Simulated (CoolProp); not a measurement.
A single-stage vapour-compression cycle with the fluid: evaporating at 234.15 K (dew point), condensing at 294.15 K (bubble point), superheat 5 K, subcooling 5 K, compressor efficiency 0.85, no pressure losses. The same conditions are run with several fluids, on thermodynamics alone (safety and materials aside).

Values from CoolProp's reference Helmholtz-energy equation of state of each fluid (R1234yf: Lemmon 2022; R143a: Lemmon and Jacobsen 2000; propane: Lemmon 2009; R115: Lemmon 2016; R404A: Lemmon 2003; 1-butene: Lemmon 2005). Blends and air are pseudo-pure fits.

### Question
Rank R1234yf, R143a, propane, R115, R404A, 1-butene by cooling COP, highest first.

### Answer
1-butene (2.75), propane (2.63), R1234yf (2.53), R143a (2.51), R404A (2.44), R115 (2.36)

| fluid | pressure ratio | discharge temperature (K) | refrigerating effect (kJ/kg) | volumetric capacity (kJ/m³) |
|---|---|---|---|---|
| R1234yf | 9.33 | 305.7 | 120 | 463 |
| R143a | 7.70 | 319.3 | 145 | 961 |
| propane | 7.40 | 321.1 | 296 | 792 |
| R115 | 7.94 | 297.4 | 73.7 | 610 |
| R404A | 8.23 | 316.3 | 125 | 890 |
| 1-butene | 11.4 | 321.9 | 310 | 204 |
